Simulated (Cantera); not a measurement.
Stirred combustor or abatement burner

A perfectly stirred reactor is fed with 8.34 % C2H4, 19.3 % O2, 72.4 % N2, equivalence ratio 1.3, at 4.93 atm; it is adiabatic with a 300 K inlet, and is followed from long to short residence time, starting on the burning branch (τ in s: 0.45, 0.19, 0.08, 0.034, 0.014, 0.0061, 0.0026, 0.0011, 0.00046, 0.0002, 8.3e-05).

Detailed kinetics in Cantera: GRI-Mech 3.0 (53 species, 325 reactions). GRI-Mech 3.0 was tuned for natural gas; its chemistry of ethylene as a main component is partial and can be far from experiment.

```csv
τ (s),T (K),x C2H4,x O2,x CO2,x CH2CO,x HO2,x C2H,x H2O
0.45,2328,1.76e-7,3.91e-5,0.0744,5.30e-8,2.40e-8,6.73e-9,0.131
0.19,2327,3.99e-7,4.90e-5,0.0744,1.20e-7,2.88e-8,1.52e-8,0.131
0.080,2325,8.72e-7,7.02e-5,0.0743,2.60e-7,3.96e-8,3.33e-8,0.131
0.034,2322,1.79e-6,0.000112,0.0743,5.27e-7,6.35e-8,6.81e-8,0.131
0.014,2317,3.58e-6,0.000193,0.0741,1.01e-6,1.19e-7,1.34e-7,0.130
0.0061,2309,6.54e-6,0.000331,0.0739,1.75e-6,2.28e-7,2.42e-7,0.130
0.0026,2298,1.19e-5,0.000581,0.0736,2.91e-6,4.51e-7,4.27e-7,0.129
0.0011,2281,2.16e-5,0.00102,0.0730,4.79e-6,8.76e-7,7.40e-7,0.128
0.00046,2256,4.00e-5,0.00176,0.0719,8.21e-6,1.65e-6,1.28e-6,0.126
0.00020,2225,7.47e-5,0.00293,0.0704,1.48e-5,2.91e-6,2.16e-6,0.124
8.3e-5,2180,0.000154,0.00498,0.0677,3.07e-5,5.31e-6,3.77e-6,0.122
```
x: mole fraction; the columns are a selection and need not sum to one.
